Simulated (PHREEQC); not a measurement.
PHREEQC input (ion-association model, wateq4f.dat):

```
SOLUTION 1
  temp 50
  units mol/kgw
  pH 7 charge
  N(5) 0.2746
  Ba 0.0073
  Cl 0.00064
  Pb 0.00032
  Sr 0.13
END
```

Output:

```
Initial solution 1.

-----------------------------Solution composition------------------------------

	Elements           Molality       Moles

	Ba                7.300e-03   7.300e-03
	Cl                6.400e-04   6.400e-04
	N(5)              2.746e-01   2.746e-01
	Pb                3.200e-04   3.200e-04
	Sr                1.300e-01   1.300e-01

----------------------------Description of solution----------------------------

                                       pH  =   6.004      Charge balance
                                       pe  =   4.000
                        Activity of water  =   0.993
                 Ionic strength (mol/kgw)  =   4.125e-01
                       Mass of water (kg)  =   1.000e+00
                 Total alkalinity (eq/kg)  =  -3.021e-17
                       Temperature (°C)  =  50.00
                  Electrical balance (eq)  =  -8.137e-17
 Percent error, 100*(Cat-|An|)/(Cat+|An|)  =  -0.00
                               Iterations  =   5
                                  Total H  = 1.110124e+02
                                  Total O  = 5.633002e+01

----------------------------Distribution of species----------------------------

                                               Log       Log       Log    mole V
   Species          Molality    Activity  Molality  Activity     Gamma  cm³/mol

   H+              1.298e-06   9.900e-07    -5.887    -6.004    -0.117      0.00
   OH-             8.368e-08   5.324e-08    -7.077    -7.274    -0.196     (0)
   H2O             5.551e+01   9.930e-01     1.744    -0.003     0.000     18.23
Ba            7.300e-03
   Ba+2            7.300e-03   1.582e-03    -2.137    -2.801    -0.664     (0)
   BaOH+           7.881e-11   5.378e-11   -10.103   -10.269    -0.166     (0)
Cl            6.400e-04
   Cl-             6.382e-04   4.118e-04    -3.195    -3.385    -0.190     (0)
   PbCl+           1.774e-06   1.276e-06    -5.751    -5.894    -0.143     (0)
   PbCl2           4.924e-10   5.415e-10    -9.308    -9.266     0.041     (0)
   PbCl3-          2.838e-13   2.042e-13   -12.547   -12.690    -0.143     (0)
   PbCl4-2         1.793e-16   4.808e-17   -15.746   -16.318    -0.572     (0)
H(0)          1.003e-23
   H2              5.015e-24   5.515e-24   -23.300   -23.258     0.041     (0)
N(5)          2.746e-01
   NO3-            2.744e-01   1.695e-01    -0.562    -0.771    -0.209     (0)
   PbNO3+          1.531e-04   1.102e-04    -3.815    -3.958    -0.143     (0)
O(0)          6.831e-39
   O2              3.416e-39   3.756e-39   -38.467   -38.425     0.041     (0)
Pb            3.200e-04
   Pb+2            1.639e-04   4.394e-05    -3.785    -4.357    -0.572     (0)
   PbNO3+          1.531e-04   1.102e-04    -3.815    -3.958    -0.143     (0)
   PbCl+           1.774e-06   1.276e-06    -5.751    -5.894    -0.143     (0)
   PbOH+           1.194e-06   8.594e-07    -5.923    -6.066    -0.143     (0)
   Pb2OH+3         1.634e-08   8.454e-10    -7.787    -9.073    -1.286     (0)
   PbCl2           4.924e-10   5.415e-10    -9.308    -9.266     0.041     (0)
   Pb(OH)2         3.050e-10   3.353e-10    -9.516    -9.475     0.041     (0)
   Pb3(OH)4+2      1.343e-11   3.602e-12   -10.872   -11.443    -0.572     (0)
   PbCl3-          2.838e-13   2.042e-13   -12.547   -12.690    -0.143     (0)
   Pb(OH)3-        5.367e-15   3.862e-15   -14.270   -14.413    -0.143     (0)
   PbCl4-2         1.793e-16   4.808e-17   -15.746   -16.318    -0.572     (0)
   Pb(OH)4-2       3.309e-20   8.873e-21   -19.480   -20.052    -0.572     (0)
Sr            1.300e-01
   Sr+2            1.300e-01   3.290e-02    -0.886    -1.483    -0.597     (0)
   SrOH+           2.480e-09   1.692e-09    -8.605    -8.771    -0.166     (0)

------------------------------Saturation indices-------------------------------

  Phase               SI** log IAP   log K(323 K,   1 atm)

  Cotunnite        -6.68    -11.13   -4.45  PbCl2
  H2(g)           -20.01    -23.26   -3.25  H2
  H2O(g)           -0.92     -0.00    0.91  H2O
  Litharge         -4.14      7.65   11.79  PbO
  Massicot         -4.31      7.65   11.96  PbO
  Minium          -24.91     42.95   67.86  Pb3O4
  O2(g)           -35.40    -38.43   -3.03  O2
  Pb(OH)2           0.29      7.65    7.36  Pb(OH)2
  Pb2O(OH)2       -10.91     15.29   26.20  PbO:Pb(OH)2
  Pb2O3           -25.74     35.30   61.04  Pb2O3
  PbMetal         -16.65    -12.36    4.29  Pb
  PbO:0.3H2O       -5.33      7.65   12.98  PbO:0.33H2O
  Plattnerite     -17.63     27.65   45.29  PbO2

**For a gas, SI = log10(fugacity). Fugacity = pressure * phi / 1 atm.
  For ideal gases, phi = 1.
```

This is a speciation only: nothing precipitates in the calculation. Saturation is exceeded, for instance for Pb(OH)2; the values hold only as long as no solid forms. Away from 25 °C the constants follow the database's enthalpies or fits; those with neither stay at their 25 °C values. Rows of some solids may be left out of the saturation table. The pe isn't typed and stays at its default of 4, so the indices of metals, sulfur and redox gases mean little. Solids whose constants lack an enthalpy keep their 25 °C log K in the table.
